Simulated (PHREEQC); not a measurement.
HCl is added in steps, without added water, to 1 kg of water holding 0.25 mol KOH and 0.00052 mol H4SiO4, at 84 °C. Oxygen is held at 0.21 atm. No CO2 enters from the air. The run lets Chalcedony, Sylvite precipitate or redissolve, and no other solid.

Base run: PHREEQC, ion-association model, phreeqc.dat. Each further column changes one thing. The table gives H4SiO4 (mol/kgw).

```tsv
HCl added (mol)	base	H4SiO4 from 0.00052 to 0.000468 mol/kgw	0.018 mol/kgw Na2CO3 added	H4SiO4 from 0.00052 to 0.000572 mol/kgw	no solid may form
0	3.92e-7	3.53e-7	3.86e-7	4.31e-7	3.92e-7
0.026	4.67e-7	4.20e-7	4.60e-7	5.14e-7	4.67e-7
0.039	5.13e-7	4.61e-7	(withheld)	5.65e-7	5.13e-7
0.065	6.29e-7	5.65e-7	(withheld)	6.92e-7	6.29e-7
0.078	7.02e-7	6.32e-7	6.92e-7	7.73e-7	7.02e-7
0.104	8.97e-7	8.06e-7	(withheld)	9.87e-7	8.97e-7
0.117	1.03e-6	9.24e-7	(withheld)	1.13e-6	1.03e-6
0.143	1.40e-6	1.26e-6	1.38e-6	1.54e-6	1.40e-6
0.156	1.67e-6	1.50e-6	1.65e-6	1.84e-6	1.67e-6
0.182	2.57e-6	2.31e-6	2.53e-6	2.83e-6	2.57e-6
0.195	3.36e-6	3.02e-6	(withheld)	3.71e-6	3.36e-6
0.221	7.23e-6	6.50e-6	(withheld)	7.98e-6	7.23e-6
0.234	1.41e-5	1.26e-5	1.31e-5	1.55e-5	1.41e-5
0.26	0.000518	0.000466	0.000239	0.000569	0.000518
```

Problem. Fill in the missing entries.

Solution. 
- 0.039, 0.018 mol/kgw Na2CO3 added: 5.05e-7
- 0.065, 0.018 mol/kgw Na2CO3 added: 6.19e-7
- 0.104, 0.018 mol/kgw Na2CO3 added: 8.84e-7
- 0.117, 0.018 mol/kgw Na2CO3 added: 1.01e-6
- 0.195, 0.018 mol/kgw Na2CO3 added: 3.31e-6
- 0.221, 0.018 mol/kgw Na2CO3 added: 7.02e-6

Away from 25 °C the constants follow the database's enthalpies or fits; those with neither stay at their 25 °C values. Solids allowed in the column '0.018 mol/kgw Na2CO3 added': Chalcedony, Halite, Sylvite.
